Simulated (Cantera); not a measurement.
A Cantera script and what it prints.

```python
import numpy as np
import cantera as ct

gas_names = [...]  # 139 gases of nasa_gas.yaml made of C, H, N, O, Ti
cond_names = """
    C(gr) C6H6(L) C7H8(L) C8H18(L),n-octa H2O(s) H2O(L) Ti(a) Ti(b) Ti(L) TiC(s) TiC(L) TiN(s) TiN(L)
    TiO(a) TiO(b) TiO(L) TiO2(ru) TiO2(L) Ti2O3(a) Ti2O3(b) Ti2O3(L) Ti3O5(a) Ti3O5(b) Ti3O5(L) Ti4O7(s)
    Ti4O7(L)
""".split()


# ... load() reads the species with a 1 bar reference pressure and builds the phases ...
atoms = {
    'Ti(NMe2)4': {'Ti': 1, 'C': 8, 'H': 24, 'N': 4},
    'O2': {'O': 2},
}
top_T = {'C(gr)': 4500}  # K; cautious upper limits of use, not melting points


# ... equilibrate(T, P, feed) seeds the gas with the atoms and calls Mixture.equilibrate('TP', solver="vcs", rtol=1e-11, max_steps=5000) ...
results = []
feed = {'Ti(NMe2)4': 1, 'O2': 0.076}  # mol
T = 1898  # K
P = 1000  # Pa
mix = equilibrate(T, P, feed)
results.append((T, P, feed, dict(zip(mix.species_names, mix.species_moles))))
print(gas.report(threshold=1e-05))
for i in range(1, mix.n_phases):
    print(f"{mix.phase(i).name:16s} {mix.phase_moles(i):12.5e} mol")
```

It prints:

```
       temperature   1898 K
          pressure   1000 Pa
           density   0.00038002 kg/m^3
  mean mol. weight   5.9971 kg/kmol
   phase of matter   gas

                          1 kg             1 kmol
                     ---------------   ---------------
          enthalpy         8.486e+06        5.0891e+07  J
   internal energy        5.8546e+06        3.5111e+07  J
           entropy             39869         2.391e+05  J/K
    Gibbs function       -6.7185e+07       -4.0291e+08  J
 heat capacity c_p              5694             34148  J/K
 heat capacity c_v            4307.6             25833  J/K

                      mass frac. Y      mole frac. X     chem. pot. / RT
                     ---------------   ---------------   ---------------
                CO          0.049985          0.010702           -43.672
    C2H2,acetylene          0.001371        0.00031576           -29.405
                 H         0.0012036         0.0071609           -12.048
               HCN          0.014866         0.0032989           -31.374
               HNC        0.00069504        0.00015423           -31.374
                H2           0.28213           0.83927           -24.095
                N2           0.64973           0.13909           -33.343
     [ +132 minor]        1.6584e-05        5.5219e-06

C(gr)             6.78991e+00 mol
Ti(b)             0.00000e+00 mol
TiC(s)            1.00000e+00 mol
TiN(s)            0.00000e+00 mol
TiO(b)            0.00000e+00 mol
TiO2(ru)          0.00000e+00 mol
Ti2O3(b)          0.00000e+00 mol
Ti3O5(b)          0.00000e+00 mol
Ti4O7(s)          0.00000e+00 mol
```

Method: chemical equilibrium by Gibbs-energy minimisation in Cantera with the NASA 1993 tables (ideal gas, pure condensed phases). The feed counts by its element totals alone. TiC: taken at fixed stoichiometry.
